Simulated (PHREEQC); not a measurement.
Solution (25 °C): 0.015 mol/kgw Na2S, 0.97 mol/kgw HCl, 0.38 mol/kgw NiCl2 and 0.16 mol/kgw LiOH. Closed to the air; pH follows from the charge balance.

The numbers come from PHREEQC with the ion-association model, wateq4f.dat.

### Question
Give the saturation index SI = log(IAP/K) of Halite (NaCl), Millerite (NiS), before anything precipitates. Which could form?

### Answer
Halite -3.37; Millerite -1.41. All of them are undersaturated. (pH 0.24.)

Ionic strength above about 0.7 mol/kgw puts this run outside the model's range.

A positive SI says that a solid can form, not how fast.
